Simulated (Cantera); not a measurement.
Feed: 1 mol SiC, 0.0039 mol H2O, 79 mol N2.

Equilibrium computed with Cantera from the NASA thermochemical tables; the gas is ideal and each condensed phase is pure. Candidate condensed phases: C, C6H6, C7H8, C8H18, H2O, Si, SiC, SiO2, Si2N2O, Si3N4; 151 gas species. N2 is the only nitrogen source here; it is nearly inert below about 1500 K, so the nitride shown seldom forms there in practice. Mutual solubility and eutectic melting of coexisting phases are not modelled. Kinetics and transport are ignored.

### Question
What condenses at these points (T in °C, P in Pa): (902, 0.10); (1602, 320); (1002, 4600); (1302, 68000); (1602, 1.5); (1402, 22); (1602, 22); (702, 320)?

### Answer
| T (°C) | P in Pa | condensed phases | Si condensed (%) |
|---|---|---|---|
| 902 | 0.10 | SiC + Si2N2O | 99.9 |
| 1602 | 320 | C + SiC | 99.2 |
| 1002 | 4600 | C + Si2N2O + Si3N4 | 100.0 |
| 1302 | 68000 | C + Si3N4 | 100.0 |
| 1602 | 1.5 | C | 0.0 |
| 1402 | 22 | SiC | 99.5 |
| 1602 | 22 | C + SiC | 88.4 |
| 702 | 320 | C + Si2N2O + Si3N4 | 100.0 |
